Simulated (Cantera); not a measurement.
**Adiabatic ignition**

An adiabatic, constant-volume homogeneous reactor starts with C2H4 : O2 : N2 = 1 : 3.8 : 14.3 (molar parts), at 1725 K and 0.799 atm.

Computed with Cantera and GRI-Mech 3.0 (53 species, 325 reactions). GRI-Mech 3.0 was tuned for natural gas; its chemistry of ethylene as a main component is partial and can be far from experiment.

```json
[
 {"t (s)": "1.00e-6", "T (K)": "1725", "P (bar)": "0.810", "x C2H4": "0.0523", "x O2": "0.199", "x H2O": "1.43e-8", "x NO": "<1e-12", "x CH4": "1.46e-10", "x OH": "2.67e-8"},
 {"t (s)": "3.16e-6", "T (K)": "1725", "P (bar)": "0.810", "x C2H4": "0.0523", "x O2": "0.199", "x H2O": "4.16e-7", "x NO": "<1e-12", "x CH4": "8.13e-9", "x OH": "2.75e-7"},
 {"t (s)": "1.00e-5", "T (K)": "1725", "P (bar)": "0.810", "x C2H4": "0.0519", "x O2": "0.199", "x H2O": "7.45e-5", "x NO": "9.86e-12", "x CH4": "2.22e-6", "x OH": "3.35e-5"},
 {"t (s)": "3.16e-5", "T (K)": "2716", "P (bar)": "1.37", "x C2H4": "<1e-12", "x O2": "0.0576", "x H2O": "0.0627", "x NO": "0.000263", "x CH4": "<1e-12", "x OH": "0.0263"},
 {"t (s)": "0.000100", "T (K)": "2892", "P (bar)": "1.44", "x C2H4": "<1e-12", "x O2": "0.0553", "x H2O": "0.0685", "x NO": "0.00257", "x CH4": "<1e-12", "x OH": "0.0265"},
 {"t (s)": "0.000316", "T (K)": "2945", "P (bar)": "1.46", "x C2H4": "<1e-12", "x O2": "0.0516", "x H2O": "0.0710", "x NO": "0.0105", "x CH4": "<1e-12", "x OH": "0.0255"},
 {"t (s)": "0.00100", "T (K)": "2937", "P (bar)": "1.46", "x C2H4": "<1e-12", "x O2": "0.0482", "x H2O": "0.0716", "x NO": "0.0188", "x CH4": "<1e-12", "x OH": "0.0247"},
 {"t (s)": "0.00316", "T (K)": "2936", "P (bar)": "1.45", "x C2H4": "<1e-12", "x O2": "0.0477", "x H2O": "0.0717", "x NO": "0.0199", "x CH4": "<1e-12", "x OH": "0.0246"},
 {"t (s)": "0.0100", "T (K)": "2936", "P (bar)": "1.45", "x C2H4": "<1e-12", "x O2": "0.0477", "x H2O": "0.0717", "x NO": "0.0199", "x CH4": "<1e-12", "x OH": "0.0246"},
 {"t (s)": "0.0316", "T (K)": "2936", "P (bar)": "1.45", "x C2H4": "<1e-12", "x O2": "0.0477", "x H2O": "0.0717", "x NO": "0.0199", "x CH4": "<1e-12", "x OH": "0.0246"},
 {"t (s)": "0.100", "T (K)": "2936", "P (bar)": "1.45", "x C2H4": "<1e-12", "x O2": "0.0477", "x H2O": "0.0717", "x NO": "0.0199", "x CH4": "<1e-12", "x OH": "0.0246"},
 {"t (s)": "0.316", "T (K)": "2936", "P (bar)": "1.45", "x C2H4": "<1e-12", "x O2": "0.0477", "x H2O": "0.0717", "x NO": "0.0199", "x CH4": "<1e-12", "x OH": "0.0246"},
 {"t (s)": "1.00", "T (K)": "2936", "P (bar)": "1.45", "x C2H4": "<1e-12", "x O2": "0.0477", "x H2O": "0.0717", "x NO": "0.0199", "x CH4": "<1e-12", "x OH": "0.0246"}
]
```
x: mole fraction; the columns are a selection and need not sum to one.

The time of steepest temperature rise is 19.5 µs and the temperature at 1.00 s is 2936 K. The equilibrium temperature comes out as 2936 K and the x(C2H4) at 1.00 s is <1e-12 (gas-phase equilibrium <1e-12). The x(O2) at 1.00 s is 0.0477 (gas-phase equilibrium 0.0477) and the x(H2O) at 1.00 s comes out as 0.0717 (gas-phase equilibrium 0.0717).
